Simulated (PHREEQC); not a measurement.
Synthetic water in mg/kgw, 75 °C, pH 5.74, pe 1.1:

| constituent | mg/kgw |
|---|---|
| Na | 0.359 |
| K | 0.193 |
| Ca | 0.534 |
| Mg | 0.747 |
| Cl | 1.34 |
| S(6) as SO4 | 2.98 |
| Alkalinity as HCO3 | 0.565 |
| Br | 0.0356 |
| B | 0.000162 |
| Fe(2) | 0.0286 |
| Ba | 0.00941 |
| Sr | 0.00699 |

Valence states are taken as typed.

All values are PHREEQC results (ion-association model, phreeqc.dat), not measurements.

| quantity | before | after |
|---|---|---|
| CO2 (mol/kgw) | 4.13e-5 | 3.09e-6 |
| HCO3- (mol/kgw) | 1.10e-5 | 8.24e-6 |
| MgSO4 (mol/kgw) | 5.63e-7 | 5.63e-7 |
| CaSO4 (mol/kgw) | 8.58e-8 | 8.59e-8 |
| HSO4- (mol/kgw) | 1.81e-8 | 1.81e-9 |
| MgHCO3+ (mol/kgw) | 5.57e-9 | 4.17e-9 |
| SI of Barite (BaSO4) | -2.23 | -2.23 |
| SI of Siderite (FeCO3) | -4.53 | -3.67 |

Problem. Name the change that produced these shifts.
(A) pH from 5.74 to 6.74 at the same alkalinity
(B) all concentrations times 2 at the same typed pH
(C) B from 0.000162 to 0.000486 mg/kgw
(D) pH from 5.74 to 5.5 at the same alkalinity

Solution. A, pH from 5.74 to 6.74 at the same alkalinity

This is a speciation only: nothing precipitates in the calculation. Away from 25 °C the constants follow the database's enthalpies or fits; those with neither stay at their 25 °C values.
